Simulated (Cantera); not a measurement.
Input: 1 mol (CH3)2SiCl2, a varied amount of H2, 0.0054 mol C3H8, held at 225 Torr.

Method: chemical equilibrium by Gibbs-energy minimisation in Cantera with the NASA 1993 tables (ideal gas, pure condensed phases). Candidate condensed phases: C, C6H6, C7H8, C8H18, Si, SiC; 109 gas species. The feed counts by its element totals alone. The tables' values for SiCl3 are old estimates. The numbers say what is thermodynamically allowed, not how fast it happens.

Question: What condenses at these points (T in K, n(H2) in mol): (2373, 290); (2173, 290); (1673, 12); (1873, 73); (2273, 73)?

Answer: 
```csv
T (K),n(H2) in mol,condensed phases,Si condensed (%)
2373,290,SiC,27.5
2173,290,SiC,94.3
1673,12,C + SiC,98.5
1873,73,C + SiC,99.5
2273,73,C + SiC,94.3
```
